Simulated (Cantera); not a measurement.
Standard-state values (1 bar) from the NASA 1993 polynomials, evaluated with Cantera. Values are per mole of reaction as written; species without (g) are pure solids or liquids, kept so even where they would boil at 1 bar.

Cr + NO2(g) → CrN + 2 O(g)

```tsv
T (K)	ΔH° (kJ)	ΔS° (J/K)	ΔG° (kJ)	log10 K
1323	362.2	122.8	199.8	-7.89
1373	362.4	122.9	193.6	-7.37
1423	?	?	?	?
1473	362.6	123.1	181.3	-6.43
1523	?	?	?	?
1573	?	?	?	?
1623	362.6	123.1	162.8	-5.24
1673	362.4	123.0	156.7	-4.89
```

Q: What belongs in the gaps?

A: 
- 1423, ΔH° (kJ): 362.5
- 1423, ΔS° (J/K): 123.0
- 1423, ΔG° (kJ): 187.5
- 1423, log10 K: -6.88
- 1523, ΔH° (kJ): 362.6
- 1523, ΔS° (J/K): 123.1
- 1523, ΔG° (kJ): 175.2
- 1523, log10 K: -6.01
- 1573, ΔH° (kJ): 362.6
- 1573, ΔS° (J/K): 123.1
- 1573, ΔG° (kJ): 169.0
- 1573, log10 K: -5.61
